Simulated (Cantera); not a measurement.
What does this Cantera script print?

```python
import numpy as np
import cantera as ct

gas_names = """
    N2 N2O
""".split()
cond_names = """
    Fe2O3(s) Fe3O4(s)
""".split()


# ... load() reads the species with a 1 bar reference pressure and builds the phases ...
species = {s.name: s for s in load("nasa_gas.yaml", gas_names) + load("nasa_condensed.yaml", cond_names)}
# Each term lists the table entries of one substance; the one whose range holds T is used.
reactions = {
    'N2(g) + 3 Fe2O3 = 2 Fe3O4 + N2O(g)':
        [(-1, ['N2']), (-3, ['Fe2O3(s)']), (2, ['Fe3O4(s)']), (1, ['N2O'])],
}


def pick(names, T):
    return next(species[n] for n in names if species[n].thermo.min_temp <= T <= species[n].thermo.max_temp)


results = []
for label, terms in reactions.items():
    print(label)
    print("     T/K   dH/kJ  dS/(J/K)   dG/kJ   log10 K")
    for T in [875, 950, 1025, 1100, 1175, 1250, 1325, 1400]:
        used = [(nu, pick(names, T)) for nu, names in terms]
        dH = sum(nu * s.thermo.h(T) for nu, s in used) / 1e6
        dS = sum(nu * s.thermo.s(T) for nu, s in used) / 1e3
        dG = dH - T * dS / 1e3
        logK = -dG * 1e6 / (ct.gas_constant * T * np.log(10))
        results.append((label, T, dH, dS, dG, logK, [s.name for _, s in used]))
        print(f"{T:8g} {dH:8.1f} {dS:8.1f} {dG:8.1f} {logK:8.2f}")
```

Result:

```
N2(g) + 3 Fe2O3 = 2 Fe3O4 + N2O(g)
     T/K   dH/kJ  dS/(J/K)   dG/kJ   log10 K
     875    325.9     69.8    264.9   -15.81
     950    324.2     67.9    259.7   -14.28
    1025    322.1     65.7    254.7   -12.98
    1100    320.6     64.3    249.9   -11.86
    1175    319.7     63.6    245.1   -10.89
    1250    319.3     63.2    240.3   -10.04
    1325    319.1     63.0    235.6    -9.29
    1400    319.1     63.0    230.8    -8.61
```

Standard-state values (1 bar) from the NASA 1993 polynomials, evaluated with Cantera. Condensed species are held in their standard states even where they would react or evaporate.
